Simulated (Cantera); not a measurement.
What does this Cantera script print?

```python
import numpy as np
import cantera as ct

gas_names = """
    F2 O HF
""".split()
cond_names = """
    LiOH(s) LiOH(L) Li(cr) Li(L)
""".split()


# ... load() reads the species with a 1 bar reference pressure and builds the phases ...
species = {s.name: s for s in load("nasa_gas.yaml", gas_names) + load("nasa_condensed.yaml", cond_names)}
# Each term lists the table entries of one substance; the one whose range holds T is used.
reactions = {
    '2 LiOH + F2(g) = 2 Li + 2 O(g) + 2 HF(g)':
        [(-2, ['LiOH(s)', 'LiOH(L)']), (-1, ['F2']), (2, ['Li(cr)', 'Li(L)']), (2, ['O']), (2, ['HF'])],
}


def pick(names, T):
    return next(species[n] for n in names if species[n].thermo.min_temp <= T <= species[n].thermo.max_temp)


results = []
for label, terms in reactions.items():
    print(label)
    print("     T/K   dH/kJ  dS/(J/K)   dG/kJ   log10 K")
    for T in [300, 1525, 1575, 1625, 1675, 1725, 1775, 1825, 1875, 1925]:
        used = [(nu, pick(names, T)) for nu, names in terms]
        dH = sum(nu * s.thermo.h(T) for nu, s in used) / 1e6
        dS = sum(nu * s.thermo.s(T) for nu, s in used) / 1e3
        dG = dH - T * dS / 1e3
        logK = -dG * 1e6 / (ct.gas_constant * T * np.log(10))
        results.append((label, T, dH, dS, dG, logK, [s.name for _, s in used]))
        print(f"{T:8g} {dH:8.1f} {dS:8.1f} {dG:8.1f} {logK:8.2f}")
```

It prints:

```
2 LiOH + F2(g) = 2 Li + 2 O(g) + 2 HF(g)
     T/K   dH/kJ  dS/(J/K)   dG/kJ   log10 K
     300    923.2    439.4    791.4  -137.78
    1525    846.6    360.0    297.5   -10.19
    1575    844.2    358.5    279.5    -9.27
    1625    841.9    357.1    261.7    -8.41
    1675    839.6    355.7    243.8    -7.60
    1725    837.3    354.3    226.1    -6.85
    1775    835.1    353.1    208.4    -6.13
    1825    832.9    351.8    190.8    -5.46
    1875    830.7    350.7    173.2    -4.83
    1925    828.6    349.5    155.7    -4.23
```

Standard-state values (1 bar) from the NASA 1993 polynomials, evaluated with Cantera. Condensed species are held in their standard states even where they would react or evaporate.
